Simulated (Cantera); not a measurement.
Input: 1 mol CF4, at 2575 °C and 13300 Pa.

Method: chemical equilibrium by Gibbs-energy minimisation in Cantera with the NASA 1993 tables (ideal gas, pure condensed phases). Candidate condensed phases: C; 13 gas species. Gases not in the tables: C2F6 and larger saturated fluorocarbons. Equilibrium is a limit: real reactors are often held back by kinetics, nucleation or transport.

Base state: F 0.661, CF2 0.295, CF 0.0209, CF4 0.0143, CF3 0.00848, C2F2 4.00e-5, C 3.16e-5, C3 2.34e-5 (mole fractions); condensed: gas only.

Q: What changes in the equilibrium state with this change: CF4 replaced by CCl4?

A: 
| species | before | after |
|---|---|---|
| Cl | 0 | 0.997 |
| Cl2 | 0 | 0.00250 |
| C3 | 2.34e-5 | 0.000424 |
| F | 0.661 | 0 |
| CF2 | 0.295 | 0 |
| CF | 0.0209 | 0 |
| CF4 | 0.0143 | 0 |
| CF3 | 0.00848 | 0 |
| C2Cl2 | 0 | 7.08e-5 |
| C2F2 | 4.00e-5 | 0 |
| CCl | 0 | 3.20e-5 |
| F2 | 1.30e-5 | 0 |
| C(graphite), mol | 0 | 0.993 |
The tables' values for CCl are old estimates; treat these amounts as uncertain.
